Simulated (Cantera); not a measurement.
A perfectly stirred reactor is fed with C₂H₄ : O₂ : N₂ = 1 : 3.9 : 14.6 (molar parts), at 4.40 bar; it is adiabatic with a 325 K inlet, and is followed from long to short residence time, starting on the burning branch (τ in s: 0.031, 0.016, 0.0079, 0.004, 0.002, 0.001, 0.00052, 0.00027, 0.00013, 6.8e-05, 3.5e-05).

Computed with Cantera and GRI-Mech 3.0 (53 species, 325 reactions). GRI-Mech 3.0 was tuned for natural gas; its chemistry of ethylene as a main component is partial and can be far from experiment.

x: mole fraction; the columns are a selection and need not sum to one.

```json
[
 {"τ (s)": "0.031", "T (K)": "2150", "x C₂H₄": "(withheld)", "x O₂": "0.0459", "x H₂O": "0.101", "x CO₂": "0.101", "x HCO": "9.69e-9"},
 {"τ (s)": "0.016", "T (K)": "2147", "x C₂H₄": "(withheld)", "x O₂": "0.0462", "x H₂O": "0.101", "x CO₂": "0.101", "x HCO": "1.91e-8"},
 {"τ (s)": "0.0079", "T (K)": "2140", "x C₂H₄": "(withheld)", "x O₂": "0.0464", "x H₂O": "0.101", "x CO₂": "0.1000", "x HCO": "3.99e-8"},
 {"τ (s)": "0.0040", "T (K)": "2130", "x C₂H₄": "(withheld)", "x O₂": "0.0469", "x H₂O": "0.100", "x CO₂": "0.0990", "x HCO": "8.24e-8"},
 {"τ (s)": "0.0020", "T (K)": "2114", "x C₂H₄": "(withheld)", "x O₂": "0.0475", "x H₂O": "0.0994", "x CO₂": "0.0974", "x HCO": "1.75e-7"},
 {"τ (s)": "0.0010", "T (K)": "2091", "x C₂H₄": "(withheld)", "x O₂": "0.0484", "x H₂O": "0.0985", "x CO₂": "0.0951", "x HCO": "3.73e-7"},
 {"τ (s)": "0.00052", "T (K)": "2061", "x C₂H₄": "(withheld)", "x O₂": "0.0496", "x H₂O": "0.0973", "x CO₂": "0.0922", "x HCO": "7.67e-7"},
 {"τ (s)": "0.00027", "T (K)": "2023", "x C₂H₄": "(withheld)", "x O₂": "0.0513", "x H₂O": "0.0960", "x CO₂": "0.0884", "x HCO": "1.58e-6"},
 {"τ (s)": "0.00013", "T (K)": "1967", "x C₂H₄": "(withheld)", "x O₂": "0.0539", "x H₂O": "0.0941", "x CO₂": "0.0829", "x HCO": "3.49e-6"},
 {"τ (s)": "6.8e-5", "T (K)": "1903", "x C₂H₄": "(withheld)", "x O₂": "0.0573", "x H₂O": "0.0923", "x CO₂": "0.0762", "x HCO": "7.05e-6"},
 {"τ (s)": "3.5e-5", "T (K)": "1816", "x C₂H₄": "(withheld)", "x O₂": "0.0630", "x H₂O": "0.0902", "x CO₂": "0.0662", "x HCO": "1.46e-5"}
]
```

Some entries are withheld; supply them.


- 0.031, x C₂H₄: 2.34e-6
- 0.016, x C₂H₄: 4.11e-6
- 0.0079, x C₂H₄: 7.18e-6
- 0.0040, x C₂H₄: 1.18e-5
- 0.0020, x C₂H₄: 1.88e-5
- 0.0010, x C₂H₄: 2.96e-5
- 0.00052, x C₂H₄: 4.54e-5
- 0.00027, x C₂H₄: 7.07e-5
- 0.00013, x C₂H₄: 0.000121
- 6.8e-5, x C₂H₄: 0.000207
- 3.5e-5, x C₂H₄: 0.000412
